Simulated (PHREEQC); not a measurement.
Solution (65 °C): 0.0068 mol Pb(NO3)2 and 0.00058 mol Cu(NO3)2 per kg of water. Closed to the air; pH follows from the charge balance.

Equilibrium calculation in PHREEQC: ion-association model, wateq4f.dat.

Task: Give the saturation index SI = log(IAP/K) of Tenorite (CuO), Litharge (PbO), Cu2(OH)3NO3 (Cu2(OH)3NO3), Pb(OH)2 (Pb(OH)2), before anything precipitates. Which could form?

Result: Tenorite +0.10; Litharge -3.90; Cu2(OH)3NO3 -1.81; Pb(OH)2 +0.47. Supersaturated: Tenorite, Pb(OH)2. (pH 4.94.)

At this temperature some constants are extrapolated from 25 °C, and those without enthalpy data are left unchanged.
